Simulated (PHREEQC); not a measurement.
0.2 mol of Quartz (SiO2) reacts with 1 kg of water holding 4.4e-05 mol/kgw CO2 at 25 °C by the database's rate law, with 51 m² per mol, salt factor 1. Oxygen is held at 0.21 atm. The system is closed to CO2. Nothing may precipitate in this run.

Equilibrium calculation in PHREEQC: ion-association model, phreeqc.dat.

Q: Predict SI of Quartz at time (s) = 50200, 126000, 2000000, 7960000, 2.00e7.

A: 
```csv
time (s),SI of Quartz
50200,-4.00
126000,-3.60
2000000,-2.40
7960000,-1.81
2.00e7,-1.41
```
